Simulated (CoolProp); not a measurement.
A single-stage vapour-compression cycle with the fluid: evaporating at 223.15 K (dew point), condensing at 279.15 K (bubble point), superheat 0 K, subcooling 5 K, compressor efficiency 0.8, no pressure losses. The same conditions are run with several fluids, on thermodynamics alone (safety and materials aside).

Model: reference Helmholtz-energy equation of state of each fluid (R22: Kamei 1995; R404A: Lemmon 2003; R227EA: Lemmon 2016; CH3F (R41): Lemmon 2006; R1234ze(E): Thol 2016; R13: Platzer 1990), in CoolProp. The equations of Platzer and Polt are older, rougher fits. Blends and air are pseudo-pure fits.

**Question.** Rank R22, R404A, R227EA, CH3F (R41), R1234ze(E), R13 by cooling COP, highest first.

**Answer.** R22 (2.63), R1234ze(E) (2.60), R404A (2.47), R227EA (2.44), CH3F (R41) (2.39), R13 (2.17)

| fluid | pressure ratio | discharge temperature (K) | refrigerating effect (kJ/kg) | volumetric capacity (kJ/m³) |
|---|---|---|---|---|
| R22 | 9.34 | 340.4 | 182 | 563 |
| R404A | 9.07 | 302.9 | 136 | 604 |
| R227EA | 13.4 | 280.4 | 91.0 | 153 |
| CH3F (R41) | 6.16 | 358.6 | 326 | 2580 |
| R1234ze(E) | 12.8 | 298.1 | 147 | 192 |
| R13 | 5.47 | 304.7 | 77.7 | 2060 |
